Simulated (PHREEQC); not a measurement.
Buffer: speciation

Consider water at 35 °C with 0.02 mol/kgw NaH2PO4, 0.0067 mol/kgw NaF, 0.14 mol/kgw NaCl and 0.079 mol/kgw (CH3)4NCl. Closed to the air; pH follows from the charge balance.

Computed with PHREEQC (ion-association model, wateq4f.dat).

No solid was allowed to form.

### Question
Predict the pH, activity of water.

### Answer
pH 4.73; activity of water 0.992.

### Question
In which forms is F present?

### Answer
F- 94 %, NaF 4.2 %, HF 2.0 % of the F.

(CH3)4N+ isn't in the database: it is added as a free cation with an ion size of 4 Å. H3PO4, which wateq4f.dat lacks, is added to it with the constant of phreeqc.dat.
